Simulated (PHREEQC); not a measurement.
TMAH is added in steps, without added water, to 1 kg of water holding 0.0093 mol/kgw SrCl2, 0.0033 mol/kgw Na2SO4 and 0.00021 mol/kgw MgSO4, at 50 °C. Oxygen alone is held at its pressure in air (log pO2 = -0.68). CO2 from the air is kept out. The run lets Celestite, Brucite, Halite, Mirabilite, Epsomite precipitate or redissolve, and no other solid.

Base run: PHREEQC, ion-association model, wateq4f.dat. Each further column changes one thing. The table gives MgOH+ (mol/kgw).

| TMAH added (mol) | base | temperature from 50 to 40 °C | diluted 10-fold with water | no solid may form |
|---|---|---|---|---|
| 0 | 1.61e-8 | 1.00e-8 | [?] | [?] |
| 0.0002125 | 1.17e-5 | 1.00e-5 | 1.58e-6 | 9.05e-6 |
| 0.000425 | 1.36e-5 | [?] | 2.93e-6 | 1.74e-5 |
| 0.0006375 | 1.05e-5 | 9.62e-6 | [?] | 2.50e-5 |
| 0.00085 | 7.91e-6 | 7.31e-6 | 4.30e-6 | 3.21e-5 |
| 0.001063 | 6.03e-6 | 5.61e-6 | 3.48e-6 | 3.86e-5 |
| 0.001275 | 4.76e-6 | 4.44e-6 | 2.91e-6 | 4.47e-5 |
| 0.001488 | 3.90e-6 | 3.64e-6 | 2.50e-6 | 5.04e-5 |
| 0.0017 | 3.29e-6 | 3.07e-6 | 2.19e-6 | [?] |

### Question
Fill in the missing entries.

### Answer

- 0, diluted 10-fold with water: 2.04e-9
- 0, no solid may form: 1.36e-8
- 0.000425, temperature from 50 to 40 °C: 1.23e-5
- 0.0006375, diluted 10-fold with water: 4.09e-6
- 0.0017, no solid may form: 5.57e-5

(CH3)4N+ isn't in the database: it is added as a free cation with an ion size of 4 Å. Constants without temperature data keep their 25 °C values here. In at least one series the solution becomes supersaturated in solids that the run did not let form, among them Celestite, Brucite.
